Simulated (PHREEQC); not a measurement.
Predominance of Ag at 25 °C: total Ag 1e-05 mol/kgw, in an inert sodium salt; pH is set by adding NaOH or an inert acid, and the ionic strength runs from 0.010 to 0.15 mol/kgw over the map. No CO2 enters from the air. The second axis is pe, inside the stability field of water, with full redox equilibrium. Only these solids could form: Ag2O, AgMetal.  Each point names the form that holds most of the Ag.

Equilibrium calculation in PHREEQC: ion-association model, wateq4f.dat.

**Question.** Which form predominates at each of these points? (1) pH 6, pe 10 (Eh 0.59 V); (2) pH 1, pe 5 (Eh 0.30 V); (3) pH 3, pe 10 (Eh 0.59 V); (4) pH 7, pe 7 (Eh 0.41 V).

**Answer.** (1) Ag+; (2) AgMetal (solid); (3) Ag+; (4) AgMetal (solid).

Phases and species missing from the database can't appear, and slow reactions may keep a real system off this map.
